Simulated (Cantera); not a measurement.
Predominance diagram of Ti at 1900 K against the partial pressures of O2 and CO (log10, bar). Cantera with NASA thermochemical tables; ideal gases at 1 bar, condensed phases pure. Candidates: Ti(β), TiC(s), TiO(s), TiO2(rutile), Ti2O3(s), Ti3O5(s), Ti4O7(s). Only these pure phases compete in this equilibrium. TiC, TiO: taken at fixed stoichiometry. Not in the tables: Magnéli phases beyond Ti4O7, TiC-TiO solid solutions.

Problem. Which phase is stable at these pairs, and which metal-bearing vapour leads over it? (-16.5, -8); (-7.1, -10); (-5.9, -6); (-17.6, -8); (-1.2, -10); (-3.5, -11); (-8.2, 0)

Solution. 
```tsv
log p(O2)	log p(CO)	phase	chief vapour	log p (bar)
-16.5	-8	TiO(s)	TiO	-6.9
-7.1	-10	TiO2(rutile)	TiO2	-7.5
-5.9	-6	TiO2(rutile)	TiO2	-7.5
-17.6	-8	TiO(s)	Ti	-6.9
-1.2	-10	TiO2(rutile)	TiO2	-7.5
-3.5	-11	TiO2(rutile)	TiO2	-7.5
-8.2	0	TiO2(rutile)	TiO2	-7.5
```
